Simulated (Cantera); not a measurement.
A perfectly stirred reactor is fed with C₂H₄ : O₂ : N₂ = 0.0053 : 0.0027 : 1 (molar parts), equivalence ratio 5.9, at 7500 Torr; it is held at 1475 K, and followed from long to short residence time.

Cantera simulation using GRI-Mech 3.0 (53 species, 325 reactions); the numbers are that mechanism's predictions, not measurements. GRI-Mech 3.0 was tuned for natural gas; its chemistry of ethylene as a main component is partial and can be far from experiment. GRI-Mech 3.0 stops at C3 and has no aromatics, soot or wall deposition, so with more carbon than oxygen in the feed, carbon stays in small species such as C2H2 where larger ones or solid carbon would form.

Problem. What does this change do: 0.01 parts CH4 added?

Solution. 
```csv
quantity,before,after
x(C₂H₄) at τ = 4.70 s,6.52e-5,0.000330
x(O₂) at τ = 4.70 s,1.87e-5,1.17e-5
x(CO₂) at τ = 4.70 s,0.000406,0.000166
x(NO) at τ = 4.70 s,2.42e-9,5.94e-11
x(CH₂CO) at τ = 4.70 s,8.54e-7,7.67e-7
x(C₂H₄) at τ = 20.0 ms,0.000480,0.00162
x(O₂) at τ = 20.0 ms,0.000313,0.000814
x(CO₂) at τ = 20.0 ms,0.000231,0.000114
x(NO) at τ = 20.0 ms,3.43e-8,2.03e-9
x(CH₂CO) at τ = 20.0 ms,2.78e-5,4.81e-5
```
